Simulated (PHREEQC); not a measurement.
Make-up at 25 °C: 0.018 mol HF, 0.00025 mol (CH3)4NF and 0.033 mol (NH4)2SiF6 per kg of water. Closed to the air; pH follows from the charge balance.

All values are PHREEQC results (ion-association model, phreeqc.dat), not measurements.

**Question.** Give the saturation index SI = log(IAP/K) of Chalcedony (SiO2), SiO2(a) (SiO2), Quartz (SiO2), before anything precipitates. Which could form?

**Answer.** Chalcedony -3.40; SiO2(a) -4.24; Quartz -2.97. All of them are undersaturated. (pH 2.50.)

(CH3)4N+ isn't in the database: it is added as a free cation with an ion size of 4 Å. SiF6-2 is the database's only silicon fluoride.

A positive SI says that a solid can form, not how fast.
